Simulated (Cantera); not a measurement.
**Dilute partial oxidation**

A perfectly stirred reactor is fed with C₂H₆ : O₂ : N₂ = 0.033 : 0.0043 : 1 (molar parts), equivalence ratio 27, at 4.10 bar; it is held at 1348 K, and followed from long to short residence time.

Model: GRI-Mech 3.0 (53 species, 325 reactions), integrated in Cantera. GRI-Mech 3.0 stops at C3 and has no aromatics, soot or wall deposition, so with more carbon than oxygen in the feed, carbon stays in small species such as C2H2 where larger ones or solid carbon would form.

```tsv
τ (s)	x C₂H₆	x O₂	x NO₂	x H₂	x H₂O₂	x OH	x C₂H₄
4.2	7.20e-5	2.37e-5	<1e-12	0.0368	2.01e-10	4.16e-10	0.00405
1.2	0.000140	4.64e-5	<1e-12	0.0391	5.93e-10	7.49e-10	0.00477
0.36	0.000273	8.64e-5	<1e-12	0.0406	1.61e-9	1.49e-9	0.00568
0.11	0.000546	0.000159	<1e-12	0.0405	4.14e-9	3.32e-9	0.00694
0.031	0.00120	0.000302	<1e-12	0.0384	1.08e-8	8.96e-9	0.00905
0.0092	0.00269	0.000559	1.63e-12	0.0339	2.69e-8	2.59e-8	0.0119
0.0027	0.00626	0.00108	4.78e-12	0.0268	7.06e-8	7.77e-8	0.0144
```
x: mole fraction; the columns are a selection and need not sum to one.
